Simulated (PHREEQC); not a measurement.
PHREEQC input (ion-association model, wateq4f.dat):

```
SOLUTION_SPECIES
  PO4-3 + 3H+ = H3PO4  # constants of phreeqc.dat
    -log_k 21.721
    -delta_h -10.1 kJ
SOLUTION 1
  temp 80
  units mol/kgw
  pH 7 charge
  P 0.011
  Si 6.8e-05
  C(4) 1 CO2(g) -2
END
```

Output (species under 1e-08 mol/kgw left out):

```
Initial solution 1.

-----------------------------Solution composition------------------------------

	Elements           Molality       Moles

	C(4)              1.261e-04   1.261e-04  Equilibrium with CO2(g)
	P                 1.100e-02   1.100e-02
	Si                6.800e-05   6.800e-05

----------------------------Description of solution----------------------------

                                       pH  =   2.320      Charge balance
                                       pe  =   4.000
                        Activity of water  =   1.000
                 Ionic strength (mol/kgw)  =   5.174e-03
                       Mass of water (kg)  =   1.000e+00
                 Total alkalinity (eq/kg)  =  -1.100e-02
                       Total CO2 (mol/kg)  =   1.261e-04
                       Temperature (°C)  =  80.00
                  Electrical balance (eq)  =   2.442e-15
 Percent error, 100*(Cat-|An|)/(Cat+|An|)  =   0.00
                               Iterations  =  16
                                  Total H  = 1.110457e+02
                                  Total O  = 5.555074e+01

----------------------------Distribution of species----------------------------

                                               Log       Log       Log    mole V
   Species          Molality    Activity  Molality  Activity     Gamma  cm³/mol

   H+              5.173e-03   4.787e-03    -2.286    -2.320    -0.034      0.00
   H2O             5.551e+01   9.997e-01     1.744    -0.000     0.000     18.54
C(4)          1.261e-04
   CO2             1.261e-04   1.263e-04    -3.899    -3.899     0.001     (0)
   HCO3-           1.316e-08   1.210e-08    -7.881    -7.917    -0.036     (0)
P             1.100e-02
   H3PO4           5.827e-03   5.834e-03    -2.235    -2.234     0.001     (0)
   H2PO4-          5.173e-03   4.758e-03    -2.286    -2.323    -0.036     (0)
   HPO4-2          1.122e-07   8.005e-08    -6.950    -7.097    -0.147     (0)
Si            6.800e-05
   H4SiO4          6.800e-05   6.808e-05    -4.167    -4.167     0.001     (0)

------------------------------Saturation indices-------------------------------

  Phase               SI** log IAP   log K(353 K,   1 atm)

  Chalcedony       -1.15     -4.17   -3.01  SiO2
  CO2(g)           -2.00     -3.90   -1.90  CO2
  Cristobalite     -1.21     -4.17   -2.96  SiO2
  H2(g)           -12.64    -15.99   -3.35  H2
  H2O(g)           -0.31     -0.00    0.31  H2O
  O2(g)           -42.31    -45.41   -3.11  O2
  Quartz           -0.87     -4.17   -3.30  SiO2
  Silicagel        -1.66     -4.17   -2.51  SiO2
  SiO2(a)          -1.84     -4.17   -2.33  SiO2

**For a gas, SI = log10(fugacity). Fugacity = pressure * phi / 1 atm.
  For ideal gases, phi = 1.
```

No solid was allowed to form. H3PO4, which wateq4f.dat lacks, is added to it with the constant of phreeqc.dat. Away from 25 °C the constants follow the database's enthalpies or fits; those with neither stay at their 25 °C values. Rows of some solids may be left out of the saturation table. The pe isn't typed and stays at its default of 4, so the indices of metals, sulfur and redox gases mean little. Solids whose constants lack an enthalpy keep their 25 °C log K in the table.
